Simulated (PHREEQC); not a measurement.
PHREEQC input (ion-association model, phreeqc.dat):

```
SOLUTION 1
  temp 25
  units mol/kgw
  pH 7 charge
  S(-2) 0.0032
  Na 0.0064
  S(6) 0.00023
END
```

Output (species under 1e-08 mol/kgw left out):

```
Initial solution 1.

-----------------------------Solution composition------------------------------

	Elements           Molality       Moles

	Na                6.400e-03   6.400e-03
	S(-2)             3.200e-03   3.200e-03
	S(6)              2.300e-04   2.300e-04

----------------------------Description of solution----------------------------

                                       pH  =  11.376      Charge balance
                                       pe  =   4.000
    Specific Conductance (µS/cm,  25°C)  = 1022
                        Density (g/cm³)  =   0.99731
                               Volume (L)  =   1.00301
                        Activity of water  =   1.000
                 Ionic strength (mol/kgw)  =   6.734e-03
                       Mass of water (kg)  =   1.000e+00
                 Total alkalinity (eq/kg)  =   5.940e-03
                       Temperature (°C)  =  25.00
                  Electrical balance (eq)  =  -2.687e-16
 Percent error, 100*(Cat-|An|)/(Cat+|An|)  =  -0.00
                               Iterations  =   8
                                  Total H  = 1.110181e+02
                                  Total O  = 5.550976e+01

---------------------------------Redox couples---------------------------------

	Redox couple             pe  Eh (volts)

	S(-2)/S(6)          -8.7475     -0.5175

----------------------------Distribution of species----------------------------

                                               Log       Log       Log    mole V
   Species          Molality    Activity  Molality  Activity     Gamma  cm³/mol

   OH-             2.626e-03   2.405e-03    -2.581    -2.619    -0.038     -4.05
   H2O             5.551e+01   9.998e-01     1.744    -0.000     0.000     18.07
Na            6.400e-03
   Na+             6.395e-03   5.871e-03    -2.194    -2.231    -0.037     -1.40
   NaSO4-          5.121e-06   4.708e-06    -5.291    -5.327    -0.037     14.17
S(-2)         3.200e-03
   HS-             3.086e-03   2.826e-03    -2.511    -2.549    -0.038     20.65
   S-2             1.139e-04   8.111e-05    -3.943    -4.091    -0.148     (0)
   H2S             1.038e-07   1.040e-07    -6.984    -6.983     0.001     37.16
S(6)          2.300e-04
   SO4-2           2.249e-04   1.600e-04    -3.648    -3.796    -0.148     14.70
   NaSO4-          5.121e-06   4.708e-06    -5.291    -5.327    -0.037     14.17

------------------------------Saturation indices-------------------------------

  Phase               SI** log IAP   log K(298 K,   1 atm)

  H2(g)           -30.80    -33.90   -3.10  H2
  H2O(g)           -1.50     -0.00    1.50  H2O
  H2S(g)           -5.93    -13.92   -7.99  H2S
  O2(g)           -21.68    -24.58   -2.89  O2
  Sulfur           18.89     23.77    4.88  S

**For a gas, SI = log10(fugacity). Fugacity = pressure * phi / 1 atm.
  For ideal gases, phi = 1.
```

No solid was allowed to form. Complexes and solids missing from the database can't appear. Rows of some solids may be left out of the saturation table. The pe isn't typed and stays at its default of 4, so the indices of metals, sulfur and redox gases mean little.
